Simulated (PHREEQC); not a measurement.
Geothermal or formation water

Synthetic water in mg/kgw, 75 °C, pH 6.22, pe 11.8:

| constituent | mg/kgw |
|---|---|
| Na | 637 |
| K | 16 |
| Ca | 324 |
| Mg | 123 |
| Cl | 637 |
| S(6) as SO4 | 1070 |
| Alkalinity as HCO3 | 854 |
| Cd | 30.1 |
| Ba | 2.75 |
| Li | 3.37 |

Cl is adjusted to close the charge balance.
Valence states are taken as typed.

All values are PHREEQC results (ion-association model, phreeqc.dat), not measurements.

No solid was allowed to form.

Q: Predict the ionic strength.

A: ionic strength 0.0617 mol/kgw.

Q: In which forms is Li present?

A: Li+ 99 %, LiSO4- 1.2 % of the Li.

Saturation is exceeded, for instance for Otavite, Barite; the values hold only as long as no solid forms. Complexes and solids missing from the database can't appear. Constants without temperature data keep their 25 °C values here.
